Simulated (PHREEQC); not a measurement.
0.59 mol of Quartz (SiO2) reacts with 1 kg of water at 10 °C by the database's rate law, with 25 m² per mol, salt factor 1. Oxygen is held at 0.21 atm. CO2 is held at log p = -0.5 (atm). Precipitation was switched off in this run.

The numbers come from PHREEQC with the ion-association model, phreeqc.dat.

Q: Predict SI of Quartz at time (s) = 312500, 625000, 3120000.

A: 
```tsv
time (s)	SI of Quartz
312500	-3.65
625000	-3.35
3120000	-2.65
```

Away from 25 °C the constants follow the database's enthalpies or fits; those with neither stay at their 25 °C values.
